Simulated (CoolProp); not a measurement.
The fluid at 248.91 K and 1 MPa flows at 1.1 m/s in a round tube of 20 mm bore and 45 µm roughness, fully developed (64/Re and Nu = 3.66 if laminar; Colebrook and Gnielinski if turbulent). The same conditions are run with several fluids, on thermodynamics alone (safety and materials aside).

Computed with CoolProp (reference Helmholtz-energy equation of state of each fluid (sulfur hexafluoride: Guder 2009; n-nonane: Lemmon 2006; ethylbenzene: Zhou 2012; n-decane: Lemmon 2006; R1234yf: Lemmon 2022)).

Problem. Rank sulfur hexafluoride, n-nonane, ethylbenzene, n-decane, R1234yf by Reynolds number, highest first.

Solution. sulfur hexafluoride (135000), R1234yf (100000), ethylbenzene (16500), n-nonane (10800), n-decane (7830)

```tsv
fluid	Darcy friction factor	pressure drop (Pa/m)	heat-transfer coefficient (W/(m² K))	mass flow (kg/h)
sulfur hexafluoride	0.0254	1320	2740	2130
n-nonane	0.0336	767	970	937
ethylbenzene	0.0312	854	1220	1130
n-decane	0.0359	832	791	952
R1234yf	0.0257	974	2500	1560
```

Transport values come from each fluid's own correlations; those of ethylbenzene, R1234yf are estimates that may be off by 10 % or more.
